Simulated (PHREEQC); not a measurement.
PHREEQC input (Pitzer model, pitzer.dat):

```
SOLUTION 1
  temp 25
  units mmol/kgw
  pH 7 charge
  Cl 13
  Ba 6.5
  C(4) 0.025
  Si 0.000465
END
```

Output (species under 1e-12 mol/kgw left out):

```
Initial solution 1.

-----------------------------Solution composition------------------------------

	Elements           Molality       Moles

	Ba                6.500e-03   6.500e-03
	C(4)              2.500e-05   2.500e-05
	Cl                1.300e-02   1.300e-02
	Si                4.650e-07   4.650e-07

----------------------------Description of solution----------------------------

                                       pH  =   5.503      Charge balance
                                       pe  =   4.000
    Specific Conductance (µS/cm,  25°C)  = 1588
                        Density (g/cm³)  =   0.99824
                               Volume (L)  =   1.00312
                        Activity of water  =   1.000
                 Ionic strength (mol/kgw)  =   1.950e-02
                       Mass of water (kg)  =   1.000e+00
                 Total alkalinity (eq/kg)  =   3.038e-17
                       Total CO2 (mol/kg)  =   2.500e-05
                       Temperature (°C)  =  25.00
                  Electrical balance (eq)  =   9.336e-13
 Percent error, 100*(Cat-|An|)/(Cat+|An|)  =   0.00
                               Iterations  =  11
                         Gamma iterations  =   3
                      Osmotic coefficient  =   0.91552
                         Density of water  =   0.99704
                                  Total H  = 1.110124e+02
                                  Total O  = 5.550627e+01

----------------------------Distribution of species----------------------------

                                                    MacInnes  MacInnes
                                MacInnes       Log       Log       Log    mole V
   Species          Molality    Activity  Molality  Activity     Gamma  cm³/mol

   H+              3.618e-06   3.139e-06    -5.441    -5.503    -0.062      0.00
   OH-             3.707e-09   3.224e-09    -8.431    -8.492    -0.061     -3.99
   H2O             5.551e+01   9.997e-01     1.744    -0.000     0.000     18.07
Ba            6.500e-03
   Ba+2            6.500e-03   3.739e-03    -2.187    -2.427    -0.240    -12.42
C(4)          2.500e-05
   CO2             2.139e-05   2.138e-05    -4.670    -4.670    -0.000     34.43
   HCO3-           3.615e-06   3.102e-06    -5.442    -5.508    -0.066     24.88
   CO3-2           8.454e-11   4.525e-11   -10.073   -10.344    -0.271     -3.34
Cl            1.300e-02
   Cl-             1.300e-02   1.131e-02    -1.886    -1.947    -0.061     18.18
Si            4.650e-07
   H4SiO4          4.650e-07   4.650e-07    -6.333    -6.333     0.000     52.08
   H3SiO4-         2.547e-11   2.184e-11   -10.594   -10.661    -0.067     28.08

------------------------------Saturation indices-------------------------------

  Phase               SI** log IAP   log K(298 K,   1 atm)

  Chalcedony       -2.78     -6.33   -3.55  SiO2
  CO2(g)           -3.20     -4.67   -1.47  CO2
  H2O(g)           -1.50     -0.00    1.50  H2O
  Quartz           -2.35     -6.33   -3.98  SiO2
  SiO2(a)          -3.67     -6.33   -2.66  SiO2

**For a gas, SI = log10(fugacity). Fugacity = pressure * phi / 1 atm.
  For ideal gases, phi = 1.
```

Precipitation was switched off in this run. Species that the database lacks are ignored. Rows of some solids may be left out of the saturation table. The pe isn't typed and stays at its default of 4, so the indices of metals, sulfur and redox gases mean little.
